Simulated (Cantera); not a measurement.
A freely propagating, adiabatic, planar premixed flame of 9.14 % CO, 6.58 % H₂, 5.94 % CH₄, 16.5 % O₂, 61.9 % N₂, unburnt at 700 K and 0.450 bar; unity-Lewis-number transport, grid criteria slope 0.08 and curve 0.16, no radiation.

Detailed kinetics in Cantera: GRI-Mech 3.0 (53 species, 325 reactions). Unity Lewis numbers drop preferential diffusion, which matters most where H2 and H carry the flame. Burning velocities carry a grid error of a few per cent, more on coarse grids.

x: mole fraction of selected species; z is measured from the peak of heat release.

```tsv
z (mm)	T (K)	u (m/s)	x CO	x H₂	x CH₄	x H₂O₂	x CH₂O	x O
-1.80	700	2.48	0.0914	0.0658	0.0594	<1e-8	1.09e-7	<1e-8
-1.20	701	2.48	0.0914	0.0658	0.0594	1.06e-8	1.12e-6	<1e-8
-0.899	703	2.49	0.0915	0.0658	0.0592	4.75e-8	5.11e-6	<1e-8
-0.600	723	2.56	0.0918	0.0656	0.0583	2.85e-7	3.37e-5	2.48e-7
-0.300	…	3.24	0.0957	0.0635	0.0484	1.45e-6	0.000271	2.28e-5
-0.150	…	4.44	0.103	0.0591	0.0291	1.84e-6	0.000576	0.000333
0	…	5.89	0.109	0.0462	0.00624	4.98e-7	0.000438	0.00298
0.150	1798	6.45	0.101	0.0304	0.000339	3.01e-7	4.84e-5	0.00834
0.300	1843	6.60	0.0898	0.0272	9.95e-6	2.74e-7	1.67e-6	0.0105
0.600	1899	6.77	0.0795	0.0286	1.89e-8	2.21e-7	<1e-8	0.0104
1.20	1974	7.00	0.0750	0.0290	<1e-8	1.65e-7	<1e-8	0.00924
2.40	2067	7.28	0.0738	0.0276	<1e-8	1.16e-7	<1e-8	0.00744
4.80	2176	7.59	0.0720	0.0252	<1e-8	8.11e-8	<1e-8	0.00538
```

Some entries are withheld; supply them.


- -0.300, T (K): 914
- -0.150, T (K): 1248
- 0, T (K): 1644
